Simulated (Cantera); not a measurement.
Cantera run:

```python
import numpy as np
import cantera as ct

gas_names = [...]  # 139 gases of nasa_gas.yaml made of C, H, N, O, Ti
cond_names = """
    C(gr) C6H6(L) C7H8(L) C8H18(L),n-octa H2O(s) H2O(L) Ti(a) Ti(b) Ti(L) TiC(s) TiC(L) TiN(s) TiN(L)
    TiO(a) TiO(b) TiO(L) TiO2(ru) TiO2(L) Ti2O3(a) Ti2O3(b) Ti2O3(L) Ti3O5(a) Ti3O5(b) Ti3O5(L) Ti4O7(s)
    Ti4O7(L)
""".split()


# ... load() reads the species with a 1 bar reference pressure and builds the phases ...
atoms = {
    'TiO2': {'Ti': 1, 'O': 2},
    'C': {'C': 1},
    'N2': {'N': 2},
    'CH4': {'C': 1, 'H': 4},
}
top_T = {'C(gr)': 4500}  # K; cautious upper limits of use, not melting points


# ... equilibrate(T, P, feed) seeds the gas with the atoms and calls Mixture.equilibrate('TP', solver="vcs", rtol=1e-11, max_steps=5000) ...
results = []
feed = {'TiO2': 1, 'C': 0.76, 'N2': 3.9, 'CH4': 3.4}  # mol
P = 1000  # Pa
for T in [1348, 1448, 1548, 1648, 1748, 1848, 1948, 2048, 2148, 2248, 2348, 2448]:
    mix = equilibrate(T, P, feed)
    results.append((T, P, feed, dict(zip(mix.species_names, mix.species_moles))))
    x = sorted(zip(gas.X, gas.species_names), reverse=True)
    print(f"T = {T:g} K  P = {P:g} Pa  gas = {mix.phase_moles(0):.4g} mol")
    print("   x: " + "  ".join(f"{s} {v:.3e}" for v, s in x if v > 1e-06))
    print("   condensed (mol): " + ("  ".join(f"{mix.phase(i).name} {mix.phase_moles(i):.4g}"
          for i in range(1, mix.n_phases) if mix.phase_moles(i) > 1e-12) or "none"))
```

Result:

```
T = 1348 K  P = 1000 Pa  gas = 12.2 mol
   x: H2 5.573e-01  N2 2.786e-01  CO 1.639e-01  HCN 1.262e-04  CH4 1.812e-05  H 1.727e-05  H2O 5.329e-06  HNC 1.230e-06
   condensed (mol): C(gr) 2.158  TiN(s) 1
T = 1448 K  P = 1000 Pa  gas = 12.7 mol
   x: H2 5.352e-01  N2 3.069e-01  CO 1.575e-01  HCN 2.930e-04  H 6.743e-05  CH4 9.557e-06  HNC 4.152e-06  C2H2,acetylene 2.544e-06  H2O 2.136e-06
   condensed (mol): C(gr) 1.156  TiC(s) 1
T = 1548 K  P = 1000 Pa  gas = 12.7 mol
   x: H2 5.349e-01  N2 3.068e-01  CO 1.575e-01  HCN 5.944e-04  H 2.252e-04  HNC 1.167e-05  C2H2,acetylene 8.394e-06  CH4 5.871e-06  H2O 1.034e-06
   condensed (mol): C(gr) 1.152  TiC(s) 1
T = 1648 K  P = 1000 Pa  gas = 12.7 mol
   x: H2 5.343e-01  N2 3.064e-01  CO 1.574e-01  HCN 1.105e-03  H 6.509e-04  HNC 2.887e-05  C2H2,acetylene 2.390e-05  CH4 3.825e-06
   condensed (mol): C(gr) 1.145  TiC(s) 1
T = 1748 K  P = 1000 Pa  gas = 12.71 mol
   x: H2 5.331e-01  N2 3.058e-01  CO 1.573e-01  HCN 1.909e-03  H 1.668e-03  HNC 6.425e-05  C2H2,acetylene 6.020e-05  CH4 2.614e-06
   condensed (mol): C(gr) 1.133  TiC(s) 1
T = 1848 K  P = 1000 Pa  gas = 12.72 mol
   x: H2 5.307e-01  N2 3.049e-01  CO 1.572e-01  H 3.863e-03  HCN 3.102e-03  C2H2,acetylene 1.367e-04  HNC 1.307e-04  CH4 1.855e-06
   condensed (mol): C(gr) 1.115  TiC(s) 1
T = 1948 K  P = 1000 Pa  gas = 12.75 mol
   x: H2 5.263e-01  N2 3.033e-01  CO 1.568e-01  H 8.198e-03  HCN 4.775e-03  C2H2,acetylene 2.837e-04  HNC 2.463e-04  CN 1.549e-06  CH4 1.355e-06
   condensed (mol): C(gr) 1.089  TiC(s) 1
T = 2048 K  P = 1000 Pa  gas = 12.8 mol
   x: H2 5.188e-01  N2 3.009e-01  CO 1.562e-01  H 1.613e-02  HCN 7.006e-03  C2H2,acetylene 5.439e-04  HNC 4.335e-04  CN 5.710e-06  CH4 1.009e-06
   condensed (mol): C(gr) 1.051  TiC(s) 1
T = 2148 K  P = 1000 Pa  gas = 12.89 mol
   x: H2 5.064e-01  N2 2.972e-01  CO 1.551e-01  H 2.966e-02  HCN 9.835e-03  C2H2,acetylene 9.698e-04  HNC 7.175e-04  CN 1.857e-05  C2N2 1.973e-06  C2H 1.696e-06  Ti 1.095e-06
   condensed (mol): C(gr) 0.9986  TiC(s) 1
T = 2248 K  P = 1000 Pa  gas = 13.03 mol
   x: H2 4.872e-01  N2 2.920e-01  CO 1.534e-01  H 5.128e-02  HCN 1.324e-02  C2H2,acetylene 1.614e-03  HNC 1.122e-03  CN 5.413e-05  C2H 6.705e-06  Ti 5.415e-06  C2N2 4.217e-06  C4H2 2.183e-06  CH3 1.127e-06
   condensed (mol): C(gr) 0.9297  TiC(s) 0.9999
T = 2348 K  P = 1000 Pa  gas = 13.26 mol
   x: H2 4.592e-01  N2 2.848e-01  CO 1.509e-01  H 8.368e-02  HCN 1.708e-02  C2H2,acetylene 2.510e-03  HNC 1.659e-03  CN 1.432e-04  Ti 2.331e-05  C2H 2.326e-05  C2N2 8.373e-06  C4H2 5.629e-06  C3 3.986e-06  C 1.797e-06  CH3 1.396e-06  C2H2,vinylidene 1.130e-06
   condensed (mol): C(gr) 0.8421  TiC(s) 0.9997
T = 2448 K  P = 1000 Pa  gas = 13.58 mol
   x: H2 4.207e-01  N2 2.753e-01  CO 1.473e-01  H 1.291e-01  HCN 2.110e-02  C2H2,acetylene 3.638e-03  HNC 2.324e-03  CN 3.478e-04  Ti 8.891e-05  C2H 7.163e-05  C3 2.174e-05  C2N2 1.554e-05  C4H2 1.297e-05  C 8.019e-06  C2H2,vinylidene 2.369e-06  C2 1.984e-06  CH3 1.617e-06  CH2 1.011e-06
   condensed (mol): C(gr) 0.7353  TiC(s) 0.9988
```

These are equilibrium values from Cantera (NASA tables, ideal gas, pure condensed phases), not measurements of a reactor. TiN, TiC: taken at fixed stoichiometry. Condensed phases not in the tables: solid solutions among these carbides, nitrides and lower oxides.
